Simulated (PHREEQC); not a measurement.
Model water analysis in mmol/kgw, 25 °C, pH 2.4:

```
constituent  mmol/kgw
-----------  --------
Na               48.7
K               0.931
Ca               5.87
Mg               20.7
Cl               34.9
S(6)             42.9
Ba               0.02
```

Valence states are taken as typed.

Computed with PHREEQC (Pitzer model, pitzer.dat).

This is a speciation only: nothing precipitates in the calculation.

Problem. What specific conductance does the model give?

Solution. specific conductance 11600 µS/cm.

Problem. In which forms is S present?

Solution. SO4-2 90 %, HSO4- 10 % of the S.

The solution is supersaturated, for example in Barite, so a real one may precipitate; this is no full list.
